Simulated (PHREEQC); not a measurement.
Dissolve 4.1 mmol/kgw KHCO3 and 2.8 mmol/kgw Na2SiF6 at 85 °C and 50 atm. Closed to the air; pH follows from the charge balance.

All values are PHREEQC results (ion-association model, phreeqc.dat), not measurements.

Question: Give the saturation index SI = log(IAP/K) of Chalcedony (SiO2), Quartz (SiO2), before anything precipitates. Which could form?

Answer: Chalcedony +0.27; Quartz +0.54. Supersaturated: Chalcedony, Quartz. (pH 3.96.)

Under pressure, the constants of complexes without a molar volume in the database are unreliable. At this temperature some constants are extrapolated from 25 °C, and those without enthalpy data are left unchanged. SiF6-2 is the database's only silicon fluoride.

A positive SI says that a solid can form, not how fast.
